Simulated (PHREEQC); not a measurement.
Model water analysis in mg/L, 25 °C, pH 5.66, pe 13: Na 3.11; K 0.0014; Ca 1.71; Mg 0.197; Cl 3.93; S(6) as SO4 4.29; Alkalinity as HCO3 2.06; Pb 0.255; F 0.0599; B 0.00821.

Valence states are taken as typed.

All values are PHREEQC results (ion-association model, wateq4f.dat), not measurements.

### Question
Give the saturation index SI = log(IAP/K) of Gypsum (CaSO4:2H2O), Fluorite (CaF2), Larnakite (PbO:PbSO4), before anything precipitates. Which could form?

### Answer
Gypsum -4.22; Fluorite -4.83; Larnakite -4.74. All of them are undersaturated. (pH 5.66.)

Real BF4- forms and hydrolyses slowly; the run takes it at equilibrium.

A positive SI says that a solid can form, not how fast.
